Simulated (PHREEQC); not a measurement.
1.4 g of hydrous ferric oxide (600 m²/g; 0.2 weak and 0.005 strong sites per Fe, Dzombak-Morel constants, diffuse double layer) in 1 kg of water with 0.3 mol/kgw of an inert sodium salt and 0.0012 mol/kgw CaCl2, 0.00028 mol/kgw ZnSO4 and 0.0028 mol/kgw BaCl2, at 25 °C; the pH is set by adding NaOH or the inert anion's acid. O2 is buffered at 0.21 atm. CO2 from the air is kept out. Nothing may precipitate in this run.

Base run: PHREEQC, ion-association model, wateq4f.dat. Each further column changes one thing. The table gives S sorbed (%).

```
pH    base  no electrostatic term (-no_edl)  background salt from 0.3 to 0.03 mol/kgw  oxide from 1.4 to 7 g/kgw
----  ----  -------------------------------  ----------------------------------------  -------------------------
3     92.3                              0.2                                      99.9                       99.1
4.12  91.1                              0.2                                         …                          …
4.88  85.4                              0.2                                      99.1                       98.0
6     50.5                              0.2                                      85.4                          …
7.12   8.2                              0.2                                      25.0                          …
7.88   1.1                              0.2                                         …                          …
9      0.1                              0.1                                       0.2                        0.2
```

Question: Fill in the missing entries.

Answer: 
- 4.12, background salt from 0.3 to 0.03 mol/kgw: 99.8
- 4.12, oxide from 1.4 to 7 g/kgw: 98.9
- 6, oxide from 1.4 to 7 g/kgw: 87.0
- 7.12, oxide from 1.4 to 7 g/kgw: 28.2
- 7.88, background salt from 0.3 to 0.03 mol/kgw: 3.0
- 7.88, oxide from 1.4 to 7 g/kgw: 4.1

In at least one series the solution becomes supersaturated in solids that the run did not let form, among them Barite. The oxide is taken as insoluble; below pH 4 it would dissolve.
